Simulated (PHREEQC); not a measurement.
Consider water at 89 °C with 0.0031 mol/kgw KHCO3, 3.8e-05 mol/kgw (NH4)2HPO4 and 0.24 mol/kgw NaCl. Closed to the air; pH follows from the charge balance.

All values are PHREEQC results (ion-association model, wateq4f.dat), not measurements.

No solid was allowed to form.

**Question.** Predict the pH, activity of water.

**Answer.** pH 7.30; activity of water 0.992.

**Question.** In which forms is P present?

**Answer.** HPO4-2 76 %, H2PO4- 15 %, NaHPO4- 8.4 % of the P.

H3PO4, which wateq4f.dat lacks, is added to it with the constant of phreeqc.dat. Constants without temperature data keep their 25 °C values here.
